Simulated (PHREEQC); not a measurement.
Consider water at 65 °C with 0.00026 mol/kgw PbCl2, 0.00014 mol/kgw KBr and 0.0001 mol/kgw Na2SO4. Closed to the air; pH follows from the charge balance.

Equilibrium calculation in PHREEQC: ion-association model, wateq4f.dat.

**Question.** Give the saturation index SI = log(IAP/K) of Pb(OH)2 (Pb(OH)2), Anglesite (PbSO4), Larnakite (PbO:PbSO4), Litharge (PbO), before anything precipitates. Which could form?

**Answer.** Pb(OH)2 +0.76; Anglesite -0.21; Larnakite +0.73; Litharge -3.60. Supersaturated: Pb(OH)2, Larnakite. (pH 5.70.)

Constants without temperature data keep their 25 °C values here.
